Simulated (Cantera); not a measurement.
Source: NASA polynomial tables (part measured, part estimated), evaluated in Cantera. Values are per mole of reaction as written; species without (g) are pure solids or liquids, kept so even where they would boil at 1 bar.

Q: Between 300 and 1248 K, where is each reaction favourable under standard conditions?
- NO2(g) + 2 TiCl2 ⇌ NO(g) + TiO(g) + TiCl4(g)
- 6 Ti2O3 + NO2(g) ⇌ 4 Ti3O5 + N(g)

A: 
- NO2(g) + 2 TiCl2 ⇌ NO(g) + TiO(g) + TiCl4(g): ΔG° is 264 kJ at 300 K and -76 kJ at 1248 K; it changes sign between 948 and 1048 K. ΔH° is 343 kJ and ΔS° 336 J/K at 1248 K.
- 6 Ti2O3 + NO2(g) ⇌ 4 Ti3O5 + N(g): ΔG° is -263 kJ at 300 K and -279 kJ at 1248 K; it stays negative (K > 1). ΔH° is -287 kJ and ΔS° -7 J/K at 1248 K.
